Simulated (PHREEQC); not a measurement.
A solution holds 0.003 mol/kgw FeCl3, 0.012 mol/kgw NiCl2, 3.2e-05 mol/kgw H2SO4, 0.00071 mol/kgw Na2SO4 and 0.00095 mol/kgw NaHF2, at 25 °C. Closed to the air; pH follows from the charge balance.

Equilibrium calculation in PHREEQC: ion-association model, wateq4f.dat.

Problem. Give the saturation index SI = log(IAP/K) of Fe(OH)3(a) (Fe(OH)3), Goethite (FeOOH), Jarosite-Na (NaFe3(SO4)2(OH)6), Halite (NaCl), Morenosite (NiSO4:7H2O), Hematite (Fe2O3), before anything precipitates. Which could form?

Solution. Fe(OH)3(a) -0.64; Goethite +5.25; Jarosite-Na -0.61; Halite -5.87; Morenosite -3.68; Hematite +12.52. Supersaturated: Goethite, Hematite. (pH 2.81.)

Fluoro complexes past AlF4- and FeF3 are missing from the database.
